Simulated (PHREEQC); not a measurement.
PHREEQC input (ion-association model, phreeqc.dat):

```
SOLUTION 1
  temp 25
  units mol/kgw
  pH 7 charge
  S(-2) 0.0063
  Cl 5e-05
  Na 5e-05
END
```

Output (species under 1e-12 mol/kgw left out):

```
Initial solution 1.

-----------------------------Solution composition------------------------------

	Elements           Molality       Moles

	Cl                5.000e-05   5.000e-05
	Na                5.000e-05   5.000e-05
	S(-2)             6.300e-03   6.300e-03

----------------------------Description of solution----------------------------

                                       pH  =   4.572      Charge balance
                                       pe  =   4.000
    Specific Conductance (µS/cm,  25°C)  = 17
                        Density (g/cm³)  =   0.99703
                               Volume (L)  =   1.00320
                        Activity of water  =   1.000
                 Ionic strength (mol/kgw)  =   7.706e-05
                       Mass of water (kg)  =   1.000e+00
                 Total alkalinity (eq/kg)  =  -3.663e-17
                       Temperature (°C)  =  25.00
                  Electrical balance (eq)  =   3.662e-17
 Percent error, 100*(Cat-|An|)/(Cat+|An|)  =   0.00
                               Iterations  =   8
                                  Total H  = 1.110250e+02
                                  Total O  = 5.550622e+01

----------------------------Distribution of species----------------------------

                                               Log       Log       Log    mole V
   Species          Molality    Activity  Molality  Activity     Gamma  cm³/mol

   H+              2.706e-05   2.679e-05    -4.568    -4.572    -0.004      0.00
   OH-             3.817e-10   3.778e-10    -9.418    -9.423    -0.004     -4.13
   H2O             5.551e+01   9.999e-01     1.744    -0.000     0.000     18.07
Cl            5.000e-05
   Cl-             5.000e-05   4.949e-05    -4.301    -4.305    -0.004     18.05
Na            5.000e-05
   Na+             5.000e-05   4.949e-05    -4.301    -4.305    -0.004     -1.51
S(-2)         6.300e-03
   H2S             6.273e-03   6.273e-03    -2.203    -2.203     0.000     37.16
   HS-             2.706e-05   2.678e-05    -4.568    -4.572    -0.004     20.58

------------------------------Saturation indices-------------------------------

  Phase               SI** log IAP   log K(298 K,   1 atm)

  H2(g)           -17.19    -20.29   -3.10  H2
  H2O(g)           -1.50     -0.00    1.50  H2O
  H2S(g)           -1.15     -9.14   -7.99  H2S
  Halite          -10.18     -8.61    1.57  NaCl
  O2(g)           -48.90    -51.79   -2.89  O2
  Sulfur           10.06     14.94    4.88  S

**For a gas, SI = log10(fugacity). Fugacity = pressure * phi / 1 atm.
  For ideal gases, phi = 1.
```

Precipitation was switched off in this run. Rows of some solids may be left out of the saturation table. The pe isn't typed and stays at its default of 4, so the indices of metals, sulfur and redox gases mean little.
